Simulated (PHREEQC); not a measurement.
PHREEQC input (ion-association model, phreeqc.dat):

```
SOLUTION 1
  temp 25
  units mol/kgw
  pH 7 charge
  S(6) 0.23
  Zn 0.316
  Cl 0.1775
END
```

Output (species under 1e-12 mol/kgw left out):

```
Initial solution 1.

-----------------------------Solution composition------------------------------

	Elements           Molality       Moles

	Cl                1.775e-01   1.775e-01
	S(6)              2.300e-01   2.300e-01
	Zn                3.160e-01   3.160e-01

----------------------------Description of solution----------------------------

                                       pH  =   2.734      Charge balance
                                       pe  =   4.000
    Specific Conductance (µS/cm,  25°C)  = 23041
                        Density (g/cm³)  =   1.04420
                               Volume (L)  =   1.00464
                        Activity of water  =   0.991
                 Ionic strength (mol/kgw)  =   6.506e-01
                       Mass of water (kg)  =   1.000e+00
                 Total alkalinity (eq/kg)  =  -5.500e-03
                       Temperature (°C)  =  25.00
                  Electrical balance (eq)  =  -5.234e-11
 Percent error, 100*(Cat-|An|)/(Cat+|An|)  =  -0.00
                               Iterations  =  12
                                  Total H  = 1.110179e+02
                                  Total O  = 5.642622e+01

----------------------------Distribution of species----------------------------

                                               Log       Log       Log    mole V
   Species          Molality    Activity  Molality  Activity     Gamma  cm³/mol

   H+              2.439e-03   1.844e-03    -2.613    -2.734    -0.122      0.00
   OH-             8.889e-12   5.438e-12   -11.051   -11.265    -0.213     -2.67
   H2O             5.551e+01   9.906e-01     1.744    -0.004     0.000     18.07
Cl            1.775e-01
   Cl-             1.602e-01   1.014e-01    -0.795    -0.994    -0.199     18.78
   ZnCl+           1.495e-02   9.440e-03    -1.825    -2.025    -0.200    -15.87
   ZnCl2           8.627e-04   1.002e-03    -3.064    -2.999     0.065    102.03
   ZnCl3-          1.805e-04   1.140e-04    -3.743    -3.943    -0.200     12.66
   ZnCl4-2         2.955e-05   5.791e-06    -4.529    -5.237    -0.708    150.19
   ZnOHCl          5.371e-08   6.240e-08    -7.270    -7.205     0.065     (0)
S(6)          2.300e-01
   ZnSO4           8.874e-02   1.031e-01    -1.052    -0.987     0.065     21.71
   SO4-2           6.886e-02   1.271e-02    -1.162    -1.896    -0.734     17.44
   Zn(SO4)2-2      3.467e-02   1.065e-02    -1.460    -1.973    -0.513     -5.37
   HSO4-           3.061e-03   2.278e-03    -2.514    -2.642    -0.128     40.95
Zn            3.160e-01
   Zn+2            1.766e-01   3.460e-02    -0.753    -1.461    -0.708    -24.11
   ZnSO4           8.874e-02   1.031e-01    -1.052    -0.987     0.065     21.71
   Zn(SO4)2-2      3.467e-02   1.065e-02    -1.460    -1.973    -0.513     -5.37
   ZnCl+           1.495e-02   9.440e-03    -1.825    -2.025    -0.200    -15.87
   ZnCl2           8.627e-04   1.002e-03    -3.064    -2.999     0.065    102.03
   ZnCl3-          1.805e-04   1.140e-04    -3.743    -3.943    -0.200     12.66
   ZnCl4-2         2.955e-05   5.791e-06    -4.529    -5.237    -0.708    150.19
   ZnOHCl          5.371e-08   6.240e-08    -7.270    -7.205     0.065     (0)
   ZnOH+           2.738e-08   2.038e-08    -7.563    -7.691    -0.128     (0)

------------------------------Saturation indices-------------------------------

  Phase               SI** log IAP   log K(298 K,   1 atm)

  H2(g)           -13.52    -16.62   -3.10  H2
  H2O(g)           -1.51     -0.00    1.50  H2O
  O2(g)           -56.26    -59.15   -2.89  O2
  Zn(OH)2(e)       -7.50      4.00   11.50  Zn(OH)2

**For a gas, SI = log10(fugacity). Fugacity = pressure * phi / 1 atm.
  For ideal gases, phi = 1.
```

Precipitation was switched off in this run. Rows of some solids may be left out of the saturation table. The pe isn't typed and stays at its default of 4, so the indices of metals, sulfur and redox gases mean little. The printed conductance leaves out ions that have no diffusion coefficient in the database.
